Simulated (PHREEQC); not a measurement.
0.023 g of hydrous ferric oxide (600 m²/g; 0.2 weak and 0.005 strong sites per Fe, Dzombak-Morel constants, diffuse double layer) in 1 kg of water with 0.001 mol/kgw of an inert sodium salt and 3.8e-05 mol/kgw CdCl2 and 3.3e-06 mol/kgw CuSO4, at 25 °C; the pH is set by adding NaOH or the inert anion's acid. Oxygen alone is held at its pressure in air (log pO2 = -0.68). The system is closed to CO2. Nothing may precipitate in this run.

Base run: PHREEQC, ion-association model, wateq4f.dat. Each further column changes one thing. The table gives Cu sorbed (%).

```
pH    base  no electrostatic term (-no_edl)  background salt from 0.001 to 0.0001 mol/kgw  oxide from 0.023 to 0.11 g/kgw  0.0002 mol/kgw Ag2SO4 added
----  ----  -------------------------------  --------------------------------------------  ------------------------------  ---------------------------
3      0.0                              0.0                                           0.0                             0.0                          0.0
3.75   0.1                              0.2                                           0.1                             0.3                          0.1
4.88   7.1                             17.6                                             …                            23.4                            …
5.62  43.4                             71.6                                             …                            82.9                         55.7
6.38  88.4                             97.8                                          88.4                            98.2                         93.2
7.12  96.6                             99.4                                             …                            99.4                         97.6
8.25  78.3                             94.5                                             …                            99.1                         77.1
9     22.5                                …                                          21.2                            99.0                         18.1
```

Question: Some entries are withheld; supply them.

Answer: 
- 4.88, background salt from 0.001 to 0.0001 mol/kgw: 6.5
- 4.88, 0.0002 mol/kgw Ag2SO4 added: 13.9
- 5.62, background salt from 0.001 to 0.0001 mol/kgw: 42.7
- 7.12, background salt from 0.001 to 0.0001 mol/kgw: 96.5
- 8.25, background salt from 0.001 to 0.0001 mol/kgw: 77.2
- 9, no electrostatic term (-no_edl): 60.0

The database's constant for dissolved Cu(OH)2 is higher than later reviews accept. The oxide is taken as insoluble; below pH 4 it would dissolve. In at least one series the solution becomes supersaturated in solids that the run did not let form, among them Cerargyrite.
